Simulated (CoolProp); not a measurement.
A single-stage vapour-compression cycle with isopentane: evaporating at 285.15 K (dew point), condensing at 354.15 K (bubble point), superheat 8 K, subcooling 2 K, compressor efficiency 0.75, no pressure losses. Each further row changes one setting.

Values from CoolProp's reference Helmholtz-energy equation of state, Lemmon 2006. It is a short technical equation, of lower accuracy than the large ones.

```
case                              cooling COP  pressure ratio  discharge temperature (K)  refrigerating effect (kJ/kg)  volumetric capacity (kJ/m³)
--------------------------------  -----------  --------------  -------------------------  ----------------------------  ---------------------------
as stated                                   …            8.28                      355.2                           208                          358
evaporating temperature 290.15 K            …            6.83                          …                           215                          444
condensing temperature 349.15 K          2.45            7.33                          …                           221                          380
subcooling 7 K                           2.31            8.28                      355.2                           221                          380
superheat 18 K                           2.25            8.28                      365.2                           225                          373
compressor efficiency 0.65               1.89            8.28                      362.2                           208                          358
```

Complete the blanks.


- as stated, cooling COP: 2.18
- evaporating temperature 290.15 K, cooling COP: 2.47
- evaporating temperature 290.15 K, discharge temperature (K): 354.9
- condensing temperature 349.15 K, discharge temperature (K): 351.4
